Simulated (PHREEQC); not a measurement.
Part of a PHREEQC output (ion-association model, phreeqc.dat) (species under 1e-09 mol/kgw left out):

```
Initial solution 1.

-----------------------------Solution composition------------------------------

	Elements           Molality       Moles

	C(4)              1.300e-02   1.300e-02
	Na                7.700e-02   7.700e-02
	S(-2)             3.200e-02   3.200e-02

----------------------------Description of solution----------------------------

                                       pH  =  12.162      Charge balance
                                       pe  =   4.000
    Specific Conductance (µS/cm,  20°C)  = 7199
                        Density (g/cm³)  =   1.00168
                               Volume (L)  =   1.00213
                        Activity of water  =   0.998
                 Ionic strength (mol/kgw)  =   8.843e-02
                       Mass of water (kg)  =   1.000e+00
                 Total alkalinity (eq/kg)  =   7.700e-02
                       Total CO2 (mol/kg)  =   1.300e-02
                       Temperature (°C)  =  20.00
                  Electrical balance (eq)  =  -7.416e-11
 Percent error, 100*(Cat-|An|)/(Cat+|An|)  =  -0.00
                               Iterations  =   9
                                  Total H  = 1.110511e+02
                                  Total O  = 5.555805e+01

----------------------------Distribution of species----------------------------

                                               Log       Log       Log    mole V
   Species          Molality    Activity  Molality  Activity     Gamma  cm³/mol

   OH-             1.283e-02   9.911e-03    -1.892    -2.004    -0.112     -3.99
   H2O             5.551e+01   9.978e-01     1.744    -0.001     0.000     18.05
C(4)          1.300e-02
   CO3-2           9.055e-03   3.653e-03    -2.043    -2.437    -0.394     -4.72
   NaCO3-          3.869e-03   3.055e-03    -2.412    -2.515    -0.103     -0.90
   HCO3-           7.501e-05   5.978e-05    -4.125    -4.223    -0.099     24.73
   NaHCO3          1.968e-06   2.008e-06    -5.706    -5.697     0.009      1.80
Na            7.700e-02
   Na+             7.313e-02   5.804e-02    -1.136    -1.236    -0.100     -1.39
   NaCO3-          3.869e-03   3.055e-03    -2.412    -2.515    -0.103     -0.90
   NaHCO3          1.968e-06   2.008e-06    -5.706    -5.697     0.009      1.80
S(-2)         3.200e-02
   HS-             2.575e-02   1.989e-02    -1.589    -1.701    -0.112     20.59
   S-2             6.246e-03   2.461e-03    -2.204    -2.609    -0.405     (0)
   H2S             1.374e-07   1.403e-07    -6.862    -6.853     0.009     37.14

------------------------------Saturation indices-------------------------------

  Phase               SI** log IAP   log K(293 K,   1 atm)

  CO2(g)           -8.60    -10.00   -1.41  CO2
  H2(g)           -32.36    -35.45   -3.09  H2
  H2O(g)           -1.63     -0.00    1.63  H2O
  H2S(g)           -5.86    -13.86   -8.00  H2S
  O2(g)           -20.27    -23.12   -2.85  O2
  Sulfur           20.47     25.47    5.00  S

**For a gas, SI = log10(fugacity). Fugacity = pressure * phi / 1 atm.
  For ideal gases, phi = 1.
```

**Question.** What share of the C does its main species hold, and what mean charge does dissolved C carry?

**Answer.** CO3-2 holds 70 % of the C; over all its species the charge per C is -1.70.

This is a speciation only: nothing precipitates in the calculation. With this much S-2 the pH rests on the database's HS-/S-2 constant; if that pK is higher, the solution is more alkaline. The database's pK near 12.9 for HS-/S-2 is now thought far too low, so its S-2 is overstated. Rows of some solids may be left out of the saturation table. The pe isn't typed and stays at its default of 4, so the indices of metals, sulfur and redox gases mean little.
